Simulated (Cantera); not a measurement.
Input (Python, Cantera):

```python
import numpy as np
import cantera as ct

gas = ct.Solution("gri30.yaml")


def delay(T, t_max=10):
    gas.TPX = T, 300000, {'C2H4': 1, 'O2': 5.45, 'N2': 20.5}
    reactor = ct.IdealGasConstPressureReactor(gas, clone=False)
    net = ct.ReactorNet([reactor])
    net.rtol, net.atol = 1e-8, 1e-16
    while net.time < t_max:
        t_old, T_old = net.time, reactor.T
        net.step()
        if reactor.T > T + 400:  # ignition: a rise of 400 K
            return t_old + (T + 400 - T_old) / (reactor.T - T_old) * (net.time - t_old)
    return np.nan


taus = []
for T in [1150, 1250, 1350, 1450, 1550, 1650, 1750, 1850, 1950]:
    taus.append(delay(T))
    print(f"T0 = {T:6g} K   tau = {taus[-1]:.4e} s")
```

It prints:

```
T0 =   1150 K   tau = 1.9600e-03 s
T0 =   1250 K   tau = 1.5942e-04 s
T0 =   1350 K   tau = 4.0744e-05 s
T0 =   1450 K   tau = 2.0267e-05 s
T0 =   1550 K   tau = 1.2492e-05 s
T0 =   1650 K   tau = 8.5523e-06 s
T0 =   1750 K   tau = 6.2334e-06 s
T0 =   1850 K   tau = 4.7347e-06 s
T0 =   1950 K   tau = 3.7025e-06 s
```

Model: GRI-Mech 3.0 (53 species, 325 reactions), integrated in Cantera. GRI-Mech 3.0 was tuned for natural gas; its chemistry of ethylene as a main component is partial and can be far from experiment.
